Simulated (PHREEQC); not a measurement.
Brine: speciation

Make-up at 75 °C: 0.077 mol/kgw KCl and 3.3 mol/kgw NaCl. Closed to the air; pH follows from the charge balance.

Model: Pitzer model, pitzer.dat, run in PHREEQC.

**Question.** Give the saturation index SI = log(IAP/K) of Halite (NaCl), Sylvite (KCl), before anything precipitates. Which could form?

**Answer.** Halite -0.84; Sylvite -2.25. All of them are undersaturated.

At this temperature some constants are extrapolated from 25 °C, and those without enthalpy data are left unchanged.
